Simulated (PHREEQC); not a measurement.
Predominance of As at 40 °C: total As 1e-05 mol/kgw, in an inert sodium salt; pH is set by adding NaOH or an inert acid, and the ionic strength runs from 0.0010 to 0.45 mol/kgw over the map. No CO2 enters from the air. The second axis is pe, inside the stability field of water, with full redox equilibrium. The run lets Arsenolite, As_native precipitate or redissolve, and no other solid.  Each point names the form that holds most of the As.

Equilibrium calculation in PHREEQC: ion-association model, wateq4f.dat.

**Question.** At pe = -8.5, how does the predominant form change with pH (grid from 9 to 13, step 1)?

**Answer.** As_native (solid) at pH 9 to 10; H2AsO3- at pH 11; AsO4-3 at pH 12 to 13.

**Question.** At pe = 6.5, how does the predominant form change with pH (grid from 1 to 12, step 1)?

**Answer.** H3AsO3 (aq) at pH 1 to 2; H2AsO4- at pH 3 to 7; HAsO4-2 at pH 8 to 11; AsO4-3 at pH 12.

Phases and species missing from the database can't appear, and slow reactions may keep a real system off this map. At this temperature some constants are extrapolated from 25 °C, and those without enthalpy data are left unchanged.
